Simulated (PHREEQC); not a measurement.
PHREEQC input (ion-association model, phreeqc.dat):

```
SOLUTION 1
  temp 16
  units mol/kgw
  pH 7 charge
  Na 0.066
END
```

Output (species under 1e-08 mol/kgw left out):

```
Initial solution 1.

-----------------------------Solution composition------------------------------

	Elements           Molality       Moles

	Na                6.600e-02   6.600e-02

----------------------------Description of solution----------------------------

                                       pH  =  13.028      Charge balance
                                       pe  =   4.000
    Specific Conductance (µS/cm,  16°C)  = 11278
                        Density (g/cm³)  =   1.00198
                               Volume (L)  =   1.00066
                        Activity of water  =   0.998
                 Ionic strength (mol/kgw)  =   6.600e-02
                       Mass of water (kg)  =   1.000e+00
                 Total alkalinity (eq/kg)  =   6.600e-02
                       Temperature (°C)  =  16.00
                  Electrical balance (eq)  =  -2.500e-11
 Percent error, 100*(Cat-|An|)/(Cat+|An|)  =  -0.00
                               Iterations  =  11
                                  Total H  = 1.110784e+02
                                  Total O  = 5.557222e+01

----------------------------Distribution of species----------------------------

                                               Log       Log       Log    mole V
   Species          Molality    Activity  Molality  Activity     Gamma  cm³/mol

   OH-             6.600e-02   5.246e-02    -1.180    -1.280    -0.100     -4.29
   H2O             5.551e+01   9.978e-01     1.744    -0.001     0.000     18.04
Na            6.600e-02
   Na+             6.600e-02   5.356e-02    -1.180    -1.271    -0.091     -1.70

------------------------------Saturation indices-------------------------------

  Phase               SI** log IAP   log K(289 K,   1 atm)

  H2(g)           -34.09    -37.17   -3.08  H2
  H2O(g)           -1.74     -0.00    1.74  H2O
  O2(g)           -18.23    -21.05   -2.82  O2

**For a gas, SI = log10(fugacity). Fugacity = pressure * phi / 1 atm.
  For ideal gases, phi = 1.
```

No solid was allowed to form. Rows of some solids may be left out of the saturation table. The pe isn't typed and stays at its default of 4, so the indices of metals, sulfur and redox gases mean little. Solids whose constants lack an enthalpy keep their 25 °C log K in the table.
